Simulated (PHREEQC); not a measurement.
PHREEQC input (ion-association model, wateq4f.dat):

```
SOLUTION 1
  temp 25
  units mol/kgw
  pH 7 charge
  S(6) 0.45562
  Al 0.156
  Fe(3) 0.00108
END
```

Output (species under 1e-10 mol/kgw left out):

```
Initial solution 1.

-----------------------------Solution composition------------------------------

	Elements           Molality       Moles

	Al                1.560e-01   1.560e-01
	Fe(3)             1.080e-03   1.080e-03
	S(6)              4.556e-01   4.556e-01

----------------------------Description of solution----------------------------

                                       pH  =   0.815      Charge balance
                                       pe  =   4.000
                        Activity of water  =   0.989
                 Ionic strength (mol/kgw)  =   4.920e-01
                       Mass of water (kg)  =   1.000e+00
                 Total alkalinity (eq/kg)  =  -4.422e-01
                       Temperature (°C)  =  25.00
                  Electrical balance (eq)  =   5.412e-16
 Percent error, 100*(Cat-|An|)/(Cat+|An|)  =   0.00
                               Iterations  =  15
                                  Total H  = 1.114524e+02
                                  Total O  = 5.732870e+01

----------------------------Distribution of species----------------------------

                                               Log       Log       Log    mole V
   Species          Molality    Activity  Molality  Activity     Gamma  cm³/mol

   H+              2.002e-01   1.532e-01    -0.698    -0.815    -0.116      0.00
   H2O             5.551e+01   9.890e-01     1.744    -0.005     0.000     18.07
Al            1.560e-01
   AlSO4+          9.820e-02   6.554e-02    -1.008    -1.184    -0.176     (0)
   Al(SO4)2-       3.288e-02   2.194e-02    -1.483    -1.659    -0.176     (0)
   Al+3            2.184e-02   1.958e-03    -1.661    -2.708    -1.047     (0)
   AlHSO4+2        3.085e-03   8.900e-04    -2.511    -3.051    -0.540     (0)
   AlOH+2          5.451e-07   1.256e-07    -6.263    -6.901    -0.638     (0)
Fe(3)         1.080e-03
   FeSO4+          4.796e-04   3.271e-04    -3.319    -3.485    -0.166     (0)
   FeHSO4+2        4.650e-04   1.341e-04    -3.333    -3.872    -0.540     (0)
   Fe(SO4)2-       1.034e-04   7.575e-05    -3.986    -4.121    -0.135     (0)
   Fe+3            3.143e-05   2.818e-06    -4.503    -5.550    -1.047     (0)
   FeOH+2          5.431e-07   1.175e-07    -6.265    -6.930    -0.665     (0)
   Fe(OH)2+        3.626e-10   2.512e-10    -9.441    -9.600    -0.159     (0)
S(6)          4.556e-01
   HSO4-           2.362e-01   1.576e-01    -0.627    -0.802    -0.176     (0)
   AlSO4+          9.820e-02   6.554e-02    -1.008    -1.184    -0.176     (0)
   SO4-2           5.121e-02   1.059e-02    -1.291    -1.975    -0.685     (0)
   Al(SO4)2-       3.288e-02   2.194e-02    -1.483    -1.659    -0.176     (0)
   AlHSO4+2        3.085e-03   8.900e-04    -2.511    -3.051    -0.540     (0)
   FeSO4+          4.796e-04   3.271e-04    -3.319    -3.485    -0.166     (0)
   FeHSO4+2        4.650e-04   1.341e-04    -3.333    -3.872    -0.540     (0)
   Fe(SO4)2-       1.034e-04   7.575e-05    -3.986    -4.121    -0.135     (0)

------------------------------Saturation indices-------------------------------

  Phase               SI** log IAP   log K(298 K,   1 atm)

  Al(OH)3(a)      -11.08     -0.28   10.80  Al(OH)3
  Basaluminite    -27.41     -4.71   22.70  Al4(OH)10SO4
  Boehmite         -8.86     -0.27    8.58  AlOOH
  Diaspore         -7.15     -0.27    6.88  AlOOH
  Fe(OH)3(a)       -8.01     -3.12    4.89  Fe(OH)3
  Gibbsite         -8.39     -0.28    8.11  Al(OH)3
  Goethite         -2.12     -3.12   -1.00  FeOOH
  H2(g)            -9.63    -12.78   -3.15  H2
  H2O(g)           -1.51     -0.00    1.51  H2O
  Hematite         -2.22     -6.23   -4.01  Fe2O3
  JarositeH       -11.17    -16.56   -5.39  (H3O)Fe3(SO4)2(OH)6
  Jurbanite        -0.64     -3.87   -3.23  AlOHSO4
  Maghemite       -12.61     -6.23    6.39  Fe2O3
  O2(g)           -63.94    -66.83   -2.89  O2

**For a gas, SI = log10(fugacity). Fugacity = pressure * phi / 1 atm.
  For ideal gases, phi = 1.
```

No solid was allowed to form. Rows of some solids may be left out of the saturation table. The pe isn't typed and stays at its default of 4, so the indices of metals, sulfur and redox gases mean little.
